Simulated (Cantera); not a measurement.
What does this Cantera script print?

```python
import numpy as np
import cantera as ct

gas_names = """
    NO2 AL O O2 N2O N AL2O
""".split()
cond_names = """
    ALN(s) AL(cr) AL(L)
""".split()


# ... load() reads the species with a 1 bar reference pressure and builds the phases ...
species = {s.name: s for s in load("nasa_gas.yaml", gas_names) + load("nasa_condensed.yaml", cond_names)}
# Each term lists the table entries of one substance; the one whose range holds T is used.
reactions = {
    'NO2(g) + Al(g) = 2 O(g) + AlN':
        [(-1, ['NO2']), (-1, ['AL']), (2, ['O']), (1, ['ALN(s)'])],
    'O2(g) + AlN = Al + NO2(g)':
        [(-1, ['O2']), (-1, ['ALN(s)']), (1, ['AL(cr)', 'AL(L)']), (1, ['NO2'])],
    '2 Al + N2O(g) = 2 N(g) + Al2O(g)':
        [(-2, ['AL(cr)', 'AL(L)']), (-1, ['N2O']), (2, ['N']), (1, ['AL2O'])],
}


def pick(names, T):
    return next(species[n] for n in names if species[n].thermo.min_temp <= T <= species[n].thermo.max_temp)


results = []
for label, terms in reactions.items():
    print(label)
    print("     T/K   dH/kJ  dS/(J/K)   dG/kJ   log10 K")
    for T in [300, 2275, 2325, 2375, 2425, 2475, 2525, 2575, 2625]:
        used = [(nu, pick(names, T)) for nu, names in terms]
        dH = sum(nu * s.thermo.h(T) for nu, s in used) / 1e6
        dS = sum(nu * s.thermo.s(T) for nu, s in used) / 1e3
        dG = dH - T * dS / 1e3
        logK = -dG * 1e6 / (ct.gas_constant * T * np.log(10))
        results.append((label, T, dH, dS, dG, logK, [s.name for _, s in used]))
        print(f"{T:8g} {dH:8.1f} {dS:8.1f} {dG:8.1f} {logK:8.2f}")
```

Output:

```
NO2(g) + Al(g) = 2 O(g) + AlN
     T/K   dH/kJ  dS/(J/K)   dG/kJ   log10 K
     300   -183.5    -62.4   -164.8    28.69
    2275   -152.2    -28.6    -87.1     2.00
    2325   -151.5    -28.3    -85.7     1.92
    2375   -150.8    -28.0    -84.3     1.85
    2425   -150.2    -27.8    -82.9     1.78
    2475   -149.5    -27.5    -81.5     1.72
    2525   -148.9    -27.2    -80.1     1.66
    2575   -148.3    -27.0    -78.8     1.60
    2625   -147.6    -26.8    -77.4     1.54
O2(g) + AlN = Al + NO2(g)
     T/K   dH/kJ  dS/(J/K)   dG/kJ   log10 K
     300    352.2     43.2    339.2   -59.06
    2275    364.2     55.4    238.1    -5.47
    2325    364.3     55.5    235.3    -5.29
    2375    364.3     55.5    232.5    -5.11
    2425    364.3     55.5    229.8    -4.95
    2475    364.4     55.5    227.0    -4.79
    2525    364.4     55.5    224.2    -4.64
    2575    364.5     55.5    221.4    -4.49
    2625    364.5     55.6    218.7    -4.35
2 Al + N2O(g) = 2 N(g) + Al2O(g)
     T/K   dH/kJ  dS/(J/K)   dG/kJ   log10 K
     300    718.6    282.4    633.9  -110.36
    2275    667.2    238.3    125.0    -2.87
    2325    666.1    237.9    113.1    -2.54
    2375    665.0    237.4    101.2    -2.23
    2425    663.9    236.9     89.4    -1.92
    2475    662.8    236.5     77.5    -1.64
    2525    661.7    236.0     65.7    -1.36
    2575    660.6    235.6     53.9    -1.09
    2625    659.5    235.2     42.1    -0.84
```

Standard-state values (1 bar) from the NASA 1993 polynomials, evaluated with Cantera. Condensed species are held in their standard states even where they would react or evaporate.
